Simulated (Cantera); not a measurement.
A perfectly stirred reactor is fed with C2H6 : O2 : N2 = 1 : 7.61 : 28.6 (molar parts), equivalence ratio 0.46, at 450000 Pa; it is adiabatic with a 498 K inlet, and is followed from long to short residence time, starting on the burning branch (τ in s: 0.04, 0.019, 0.0091, 0.0043, 0.0021, 0.00098, 0.00047, 0.00022, 0.00011, 5e-05, 2.4e-05).

Model: GRI-Mech 3.0 (53 species, 325 reactions), integrated in Cantera.

**Question.** What does this change do: 0.71 parts H2O added?

**Answer.** 
| quantity | before | after |
|---|---|---|
| blow-out, bracketed by the residence times tried | burning at 0.980 ms, out at 0.470 ms | burning at 0.980 ms, out at 0.470 ms |
| x(C2H6) at τ = 40.0 ms | 3.37e-6 | 3.72e-6 |
| x(O2) at τ = 40.0 ms | 0.109 | 0.107 |
| x(CH2O) at τ = 40.0 ms | 7.94e-7 | 8.45e-7 |
| x(H) at τ = 40.0 ms | 1.56e-6 | 1.37e-6 |
| x(CO) at τ = 40.0 ms | 0.000334 | 0.000348 |
| x(C2H6) at τ = 0.980 ms | 5.56e-5 | 7.37e-5 |
| x(O2) at τ = 0.980 ms | 0.112 | 0.111 |
| x(CH2O) at τ = 0.980 ms | 1.94e-5 | 2.44e-5 |
| x(H) at τ = 0.980 ms | 4.00e-5 | 3.39e-5 |
| x(CO) at τ = 0.980 ms | 0.00543 | 0.00645 |
